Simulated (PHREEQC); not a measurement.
HF is added in steps, without added water, to 1 kg of water holding 0.12 mol/kgw NaOH and 7.5e-05 mol/kgw Na2SiO3, at 74 °C. Oxygen is held at 0.21 atm. CO2 from the air is kept out. The run lets Chalcedony precipitate or redissolve, and no other solid.

Base run: PHREEQC, ion-association model, wateq4f.dat. Each further column changes one thing. The table gives HF2- (mol/kgw).

```tsv
HF added (mol)	base	Na2SiO3 left out	diluted 2-fold with water	no solid may form
0	0	0	0	0
0.0375	5.00e-11	5.01e-11	1.89e-10	5.00e-11
0.0875	6.90e-10	___	0.00513	6.90e-10
0.125	0.00153	0.00168	0.0109	0.00153
0.175	0.0164	0.0165	0.0171	0.0164
0.2125	0.0256	0.0257	0.0208	0.0256
0.2625	0.0357	0.0358	___	0.0357
0.3	0.0420	0.0421	___	0.0420
```

**Question.** Some entries are withheld; supply them.

**Answer.** 
- 0.0875, Na2SiO3 left out: 6.92e-10
- 0.2625, diluted 2-fold with water: 0.0249
- 0.3, diluted 2-fold with water: 0.0275

Constants without temperature data keep their 25 °C values here. SiF6-2 is the database's only silicon fluoride. wateq4f.dat counts part of the HF as a dimer, H2F2, which phreeqc.dat doesn't know; its constant is uncertain.
